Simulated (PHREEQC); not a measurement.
Part of a PHREEQC output (ion-association model, phreeqc.dat) (species under 1e-09 mol/kgw left out):

```
Initial solution 1.

-----------------------------Solution composition------------------------------

	Elements           Molality       Moles

	Cl                1.930e-03   1.930e-03
	F                 3.100e-02   3.100e-02
	K                 1.800e-03   1.800e-03
	Na                1.300e-04   1.300e-04

----------------------------Description of solution----------------------------

                                       pH  =   2.450      Charge balance
                                       pe  =   4.000
    Specific Conductance (µS/cm,  50°C)  = 2784
                        Density (g/cm³)  =   0.98838
                               Volume (L)  =   1.01253
                        Activity of water  =   0.999
                 Ionic strength (mol/kgw)  =   5.756e-03
                       Mass of water (kg)  =   1.000e+00
                 Total alkalinity (eq/kg)  =  -3.100e-02
                       Temperature (°C)  =  50.00
                  Electrical balance (eq)  =  -1.039e-14
 Percent error, 100*(Cat-|An|)/(Cat+|An|)  =  -0.00
                               Iterations  =   8
                                  Total H  = 1.110434e+02
                                  Total O  = 5.550622e+01

----------------------------Distribution of species----------------------------

                                               Log       Log       Log    mole V
   Species          Molality    Activity  Molality  Activity     Gamma  cm³/mol

   H+              3.826e-03   3.546e-03    -2.417    -2.450    -0.033      0.00
   H2O             5.551e+01   9.993e-01     1.744    -0.000     0.000     18.23
Cl            1.930e-03
   Cl-             1.930e-03   1.772e-03    -2.714    -2.751    -0.037     18.29
F             3.100e-02
   HF              2.678e-02   2.681e-02    -1.572    -1.572     0.001     13.33
   F-              3.428e-03   3.146e-03    -2.465    -2.502    -0.037     -1.46
   HF2-            3.982e-04   3.658e-04    -3.400    -3.437    -0.037     22.67
   NaF             2.158e-07   2.161e-07    -6.666    -6.665     0.001      7.96
K             1.800e-03
   K+              1.800e-03   1.652e-03    -2.745    -2.782    -0.037      9.63
Na            1.300e-04
   Na+             1.298e-04   1.194e-04    -3.887    -3.923    -0.036     -0.46
   NaF             2.158e-07   2.161e-07    -6.666    -6.665     0.001      7.96

------------------------------Saturation indices-------------------------------

  Phase               SI** log IAP   log K(323 K,   1 atm)

  H2(g)           -13.01    -16.15   -3.14  H2
  H2O(g)           -0.92     -0.00    0.92  H2O
  Halite           -8.26     -6.67    1.59  NaCl
  O2(g)           -49.61    -52.64   -3.03  O2
  Sylvite          -6.55     -5.53    1.02  KCl

**For a gas, SI = log10(fugacity). Fugacity = pressure * phi / 1 atm.
  For ideal gases, phi = 1.
```

What share of the F does its main species hold, and what mean charge does dissolved F carry?

HF holds 86 % of the F; over all its species the charge per F is -0.12.

No solid was allowed to form. At this temperature some constants are extrapolated from 25 °C, and those without enthalpy data are left unchanged. Rows of some solids may be left out of the saturation table. The pe isn't typed and stays at its default of 4, so the indices of metals, sulfur and redox gases mean little. The printed conductance leaves out ions that have no diffusion coefficient in the database. Solids whose constants lack an enthalpy keep their 25 °C log K in the table.
